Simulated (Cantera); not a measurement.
**Premixed flame**

A freely propagating, adiabatic, planar premixed flame of 8.93 % C2H4, 19.1 % O2, 72.0 % N2, unburnt at 525 K and 1.00 atm; multicomponent+Soret transport, grid criteria slope 0.08 and curve 0.16, no radiation.

Detailed kinetics in Cantera: GRI-Mech 3.0 (53 species, 325 reactions). GRI-Mech 3.0 was tuned for natural gas; its chemistry of ethylene as a main component is partial and can be far from experiment. Burning velocities carry a grid error of a few per cent, more on coarse grids.

```
z (mm)   T (K)  u (m/s)    x C2H4     x O2    x C2H      x CO     x CH4      x NO
-------  -----  -------  --------  -------  -------  --------  --------  --------
-0.674     525     2.01    0.0893    0.191    <1e-8   6.30e-7   4.86e-8     <1e-8
-0.450     525     2.01    0.0892    0.191    <1e-8   1.10e-5   7.51e-7     <1e-8
-0.337     527     2.02    0.0890    0.190    <1e-8   7.70e-5   4.75e-6     <1e-8
-0.225     541     2.08    0.0885    0.189    <1e-8  0.000722   3.93e-5   1.88e-8
-0.112     786     3.08    0.0786    0.168    <1e-8    0.0143  0.000657   6.80e-7
-0.0562   1201     4.83    0.0539    0.127  8.85e-8    0.0445   0.00170   3.01e-6
0         1631     6.74    0.0221   0.0791  4.46e-6    0.0846   0.00182   8.75e-6
0.0562    1932     8.13   0.00449   0.0431  2.13e-5     0.113  0.000948   2.06e-5
0.112     2093     8.86  0.000449   0.0221  2.03e-5     0.124  0.000299   3.81e-5
0.225     2180     9.21   1.33e-6  0.00708  1.61e-6     0.118   1.39e-5   7.00e-5
0.450     2208     9.28     <1e-8  0.00301    <1e-8     0.108   2.05e-8   9.31e-5
0.899     2234     9.36     <1e-8  0.00230    <1e-8     0.106     <1e-8  0.000103
1.80      2267     9.48     <1e-8  0.00176    <1e-8     0.105     <1e-8  0.000112
```
x: mole fraction of selected species; z is measured from the peak of heat release.

The laminar burning velocity comes out as 201 cm/s and the thermal thickness is 0.225 mm. The peak x(C2H) is 2.45e-5, the peak x(CO) is 0.124 and the peak x(CH4) is 0.00196. The grid points is 148.
